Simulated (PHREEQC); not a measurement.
PHREEQC input (ion-association model, phreeqc.dat):

```
SOLUTION 1
  temp 25
  units mmol/kgw
  pH 7 charge
  Cl 4.802
  Cd 2.1
  K 0.52
END
```

Output (species under 1e-08 mol/kgw left out):

```
Initial solution 1.

-----------------------------Solution composition------------------------------

	Elements           Molality       Moles

	Cd                2.100e-03   2.100e-03
	Cl                4.802e-03   4.802e-03
	K                 5.200e-04   5.200e-04

----------------------------Description of solution----------------------------

                                       pH  =   4.118      Charge balance
                                       pe  =   4.000
    Specific Conductance (µS/cm,  25°C)  = 529
                        Density (g/cm³)  =   0.99741
                               Volume (L)  =   1.00302
                        Activity of water  =   1.000
                 Ionic strength (mol/kgw)  =   5.923e-03
                       Mass of water (kg)  =   1.000e+00
                 Total alkalinity (eq/kg)  =  -8.200e-05
                       Temperature (°C)  =  25.00
                  Electrical balance (eq)  =   1.361e-11
 Percent error, 100*(Cat-|An|)/(Cat+|An|)  =   0.00
                               Iterations  =   8
                                  Total H  = 1.110125e+02
                                  Total O  = 5.550622e+01

----------------------------Distribution of species----------------------------

                                               Log       Log       Log    mole V
   Species          Molality    Activity  Molality  Activity     Gamma  cm³/mol

   H+              8.200e-05   7.618e-05    -4.086    -4.118    -0.032      0.00
   H2O             5.551e+01   9.999e-01     1.744    -0.000     0.000     18.07
Cd            2.100e-03
   Cd+2            1.614e-03   1.164e-03    -2.792    -2.934    -0.142    -18.61
   CdCl+           4.785e-04   4.409e-04    -3.320    -3.356    -0.036      5.90
   CdCl2           7.282e-06   7.292e-06    -5.138    -5.137     0.001     23.14
   CdCl3-          1.981e-08   1.825e-08    -7.703    -7.739    -0.036     69.36
Cl            4.802e-03
   Cl-             4.309e-03   3.967e-03    -2.366    -2.401    -0.036     18.12
   CdCl+           4.785e-04   4.409e-04    -3.320    -3.356    -0.036      5.90
   CdCl2           7.282e-06   7.292e-06    -5.138    -5.137     0.001     23.14
   CdCl3-          1.981e-08   1.825e-08    -7.703    -7.739    -0.036     69.36
K             5.200e-04
   K+              5.200e-04   4.787e-04    -3.284    -3.320    -0.036      9.05

------------------------------Saturation indices-------------------------------

  Phase               SI** log IAP   log K(298 K,   1 atm)

  Cd(OH)2          -8.35      5.30   13.65  Cd(OH)2
  H2(g)           -16.29    -19.39   -3.10  H2
  H2O(g)           -1.50     -0.00    1.50  H2O
  O2(g)           -50.72    -53.61   -2.89  O2
  Sylvite          -6.62     -5.72    0.90  KCl

**For a gas, SI = log10(fugacity). Fugacity = pressure * phi / 1 atm.
  For ideal gases, phi = 1.
```

This is a speciation only: nothing precipitates in the calculation. Rows of some solids may be left out of the saturation table. The pe isn't typed and stays at its default of 4, so the indices of metals, sulfur and redox gases mean little. The printed conductance leaves out ions that have no diffusion coefficient in the database.
